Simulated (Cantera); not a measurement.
# Equilibrium for titanium nitride, carbide and oxide coatings: Ti(NMe₂)₄ + O₂ + H₂

Charge: 1 mol Ti(NMe₂)₄, 1.9 mol O₂, 18 mol H₂.

These are equilibrium values from Cantera (NASA tables, ideal gas, pure condensed phases), not measurements of a reactor. Candidate condensed phases: C, C₆H₆, C₇H₈, C₈H₁₈, H₂O, Ti, TiC, TiN, TiO, TiO₂, Ti₂O₃, Ti₃O₅, Ti₄O₇; 139 gas species. The feed counts by its element totals alone. Mutual solubility and eutectic melting of coexisting phases are not modelled. TiN, TiC: taken at fixed stoichiometry. Condensed phases not in the tables: Magnéli phases beyond Ti₄O₇, solid solutions among these carbides, nitrides and lower oxides. The numbers say what is thermodynamically allowed, not how fast it happens.

**Question.** Map the stable condensed phases over T = 1225, 1275, 1325, 1375, 1425, 1475, 1525, 1575, 1625, 1675, 1725, 1775 K and P in Pa = 10, 25, 63, 160, 400, 1000, 2500, 6300, 16000, 40000, 100000.

**Answer.** 
```
T in K \ P in Pa
             10     25     63    160    400   1000   2500   6300  16000  40000 100000
   1775       A      A      A      A      A      A      A      A      A      A      A
   1725       A      A      A      A      A      A      A      A      A      A      A
   1675       A      A      A      A      A      A      A      A      A      A      A
   1625       A      A      A      A      A      A      A      A      A      A      B
   1575       A      A      A      A      A      A      A      A      A      A      C
   1525       A      A      A      A      A      A      A      A      A      C      C
   1475       A      A      A      A      A      A      A      A      C      C      C
   1425       A      A      A      A      A      A      A      C      C      C      C
   1375       A      A      A      A      A      A      C      C      C      C      C
   1325       A      A      A      A      A      C      C      C      C      C      D
   1275       A      A      A      A      C      C      C      C      C      D      E
   1225       A      A      A      C      C      C      C      C      F      E      E
```
A: C + TiC; B: C + TiC + TiN; C: C + TiN; D: C + TiN + Ti₃O₅; E: C + Ti₄O₇; F: C + TiN + Ti₃O₅ + Ti₄O₇.
